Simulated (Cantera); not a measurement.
What does this Cantera script print?

```python
import numpy as np
import cantera as ct

gas_names = """
    C CCL CCL2 CCL3 CCL4 CH CHCL CHCL3 CH2 CH2CL2 CH3 CH3CL CH4 C2 C2CL2 C2CL4 C2CL6 C2H C2HCL
    C2H2,acetylene C2H2,vinylidene C2H3,vinyl C2H4 C2H5 C2H6 C3 C3H3,propargyl C3H4,allene C3H4,propyne
    C3H4,cyclo- C3H5,allyl C3H6,propylene C3H6,cyclo- C3H7,n-propyl C3H7,i-propyl C3H8 C4 C4H2
    C4H4,1,3-cyclo- C4H6,butadiene C4H6,2-butyne C4H6,cyclo- C4H8,1-butene C4H8,cis2-buten
    C4H8,tr2-butene C4H8,isobutene C4H8,cyclo- C4H9,n-butyl C4H9,i-butyl C4H9,s-butyl C4H9,t-butyl
    C4H10,isobutane C4H10,n-butane C5 C5H6,1,3cyclo- C5H8,cyclo- C5H10,1-pentene C5H10,cyclo-
    C5H11,pentyl C5H11,t-pentyl C5H12,n-pentane C5H12,i-pentane CH3C(CH3)2CH3 C6H2 C6H5,phenyl C6H6
    C6H10,cyclo- C6H12,1-hexene C6H12,cyclo- C6H13,n-hexyl C7H7,benzyl C7H8 C7H14,1-heptene
    C7H15,n-heptyl C7H16,n-heptane C8H8,styrene C8H10,ethylbenz C8H16,1-octene C8H17,n-octyl
    C8H18,isooctane C8H18,n-octane C9H19,n-nonyl C10H8,naphthale C10H21,n-decyl C12H9,o-bipheny
    C12H10,bipheny CL CL2 H HCL H2 Si SiC SiC2 SiC4H12 SiCL SiCL2 SiCL3 SiCL4 SiH SiHCL3 SiH2 SiH2CL2
    SiH3 SiH3CL SiH4 Si2 Si2C Si3
""".split()
cond_names = """
    C(gr) C6H6(L) C7H8(L) C8H18(L),n-octa Si(cr) Si(L) SiC(b)
""".split()


def load(file, names, dense=False):
    # The tables refer to 1 bar. Condensed volumes are neglected.
    table = {s.name: s for s in ct.Species.list_from_file(file)}
    out = []
    for n in names:
        d = dict(table[n].input_data)
        d["thermo"] = dict(d["thermo"], **{"reference-pressure": 1e5})
        if dense:
            d["equation-of-state"] = {"model": "constant-volume", "density": "1e6 g/cm^3"}
        out.append(ct.Species.from_dict(d))
    return out


gas = ct.Solution(thermo="ideal-gas", species=load("nasa_gas.yaml", gas_names))
cond = {s.name: ct.Solution(thermo="fixed-stoichiometry", species=[s], name=s.name)
        for s in load("nasa_condensed.yaml", cond_names, dense=True)}
atoms = {
    'SiH4': {'Si': 1, 'H': 4},
    'C3H8': {'C': 3, 'H': 8},
    'H2': {'H': 2},
    'Cl2': {'CL': 2},
}
top_T = {'C(gr)': 4500, 'SiC(b)': 3050}  # K; cautious upper limits of use, not melting points


def equilibrate(T, P, feed):
    n = {}
    for name, mol in feed.items():
        for a, k in atoms[name].items():
            n[a] = n.get(a, 0.0) + k * mol
    gas.TPX = T, P, n
    mass = sum(n.values()) * gas.mean_molecular_weight
    gas.equilibrate("TP")
    valid = [c for c in cond.values() if c.min_temp <= T <= top_T.get(c.name, c.max_temp)]
    mix = ct.Mixture([(gas, mass / gas.mean_molecular_weight)] + [(c, 0.0) for c in valid])
    mix.T, mix.P = T, P
    mix.equilibrate("TP", solver="vcs", rtol=1e-11, max_steps=5000)
    return mix


results = []
feed = {'SiH4': 1, 'C3H8': 0.03, 'H2': 9.5, 'Cl2': 1.7}  # mol
P = 10000  # Pa
for T in [1775, 1850, 1925, 2000, 2075, 2150, 2225, 2300, 2375]:
    mix = equilibrate(T, P, feed)
    results.append((T, P, feed, dict(zip(mix.species_names, mix.species_moles))))

top = {s: max(r[3][s] / sum(r[3][g] for g in gas_names) for r in results) for s in gas_names}
cols = sorted((s for s in top if top[s] > 1e-06), key=lambda s: -top[s])[:5]
seen = [c for c in cond_names if any(r[3].get(c, 0) > 1e-12 for r in results)]
print("log10 of partial pressures in bar; condensed amounts in mol")
print(f"{'T/K':>10s}" + "".join(f"{s[:9]:>10s}" for s in cols + seen))
for T, P, feed, n in results:
    ng = sum(n[g] for g in gas_names)
    print(f"{T:10.4g}" + "".join(f"{np.log10(max(n[s] / ng * P / 1e5, 1e-99)):10.3f}" for s in cols)
          + "".join(f"{n.get(c, 0):10.4g}" for c in seen))
```

Output:

```
log10 of partial pressures in bar; condensed amounts in mol
       T/K        H2       HCL     SiCL2         H        Si     Si(L)    SiC(b)
      1775    -1.092    -1.902    -2.206    -4.084    -5.659   0.05605   0.08998
      1850    -1.094    -1.886    -2.218    -3.815    -5.191   0.08278   0.08997
      1925    -1.095    -1.873    -2.231    -3.567    -4.759    0.1064   0.08992
      2000    -1.098    -1.861    -2.246    -3.338    -4.361    0.1253   0.08977
      2075    -1.101    -1.852    -2.261    -3.125    -3.992    0.1362   0.08932
      2150    -1.105    -1.845    -2.278    -2.927    -3.649    0.1333    0.0881
      2225    -1.110    -1.841    -2.298    -2.744    -3.329    0.1061    0.0849
      2300    -1.118    -1.841    -2.321    -2.573    -3.031   0.03586   0.07699
      2375    -1.131    -1.825    -2.380    -2.416    -2.827         0   0.06002
```

Method: chemical equilibrium by Gibbs-energy minimisation in Cantera with the NASA 1993 tables (ideal gas, pure condensed phases). Mutual solubility and eutectic melting of coexisting phases are not modelled. The tables' values for SiCl, SiCl3 are old estimates; treat these amounts as uncertain. Gases not in the tables: Si2H6 and higher silanes.
